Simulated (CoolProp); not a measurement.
The fluid at 293.15 K and 0.0829 MPa expands adiabatically to 0.00848 MPa with isentropic efficiency 0.85. The same conditions are run with several fluids, on thermodynamics alone (safety and materials aside).

Values from CoolProp's reference Helmholtz-energy equation of state of each fluid (R1234ze(E): Thol 2016; normal hydrogen: Leachman 2009; vinyl chloride: Thol 2022; dimethyl ether: Wu 2011; R227EA: Lemmon 2016).

```
fluid            work (kJ/kg)  final temperature (K)                       final phase  final density (kg/m³)
---------------  ------------  ---------------------  --------------------------------  ---------------------
R1234ze(E)               37.1             (withheld)                               gas             (withheld)
normal hydrogen          1700                  169.9                               gas                 0.0121
vinyl chloride           62.3             (withheld)  two-phase, vapour fraction 0.997                  0.303
dimethyl ether           87.3             (withheld)                               gas             (withheld)
R227EA             (withheld)                  258.2                               gas                  0.674
```

### Question
What belongs in the gaps?

### Answer

- R1234ze(E), final temperature (K): 246.9
- R1234ze(E), final density (kg/m³): 0.473
- vinyl chloride, final temperature (K): 211.7
- dimethyl ether, final temperature (K): 225.5
- dimethyl ether, final density (kg/m³): 0.209
- R227EA, work (kJ/kg): 25.5
